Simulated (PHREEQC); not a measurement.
Predominance of Ag at 25 °C: total Ag 6e-05 mol/kgw, S(6) 0.00024, in an inert sodium salt; pH is set by adding NaOH or an inert acid, and the ionic strength runs from 0.10 to 0.24 mol/kgw over the map. No CO2 enters from the air. The second axis is pe, inside the stability field of water, with full redox equilibrium. The run lets Ag2O, Ag2SO4, Acanthite, AgMetal precipitate or redissolve, and no other solid.  Each point names the form that holds most of the Ag.

Equilibrium calculation in PHREEQC: ion-association model, wateq4f.dat.

**Question.** Which form predominates at each of these points? (1) pH 2, pe 6 (Eh 0.35 V); (2) pH 6, pe 12 (Eh 0.71 V); (3) pH 7, pe 4 (Eh 0.24 V); (4) pH 1, pe 0 (Eh 0.00 V).

**Answer.** (1) AgMetal (solid); (2) Ag+; (3) AgMetal (solid); (4) Acanthite (solid).

Phases and species missing from the database can't appear, and slow reactions may keep a real system off this map.
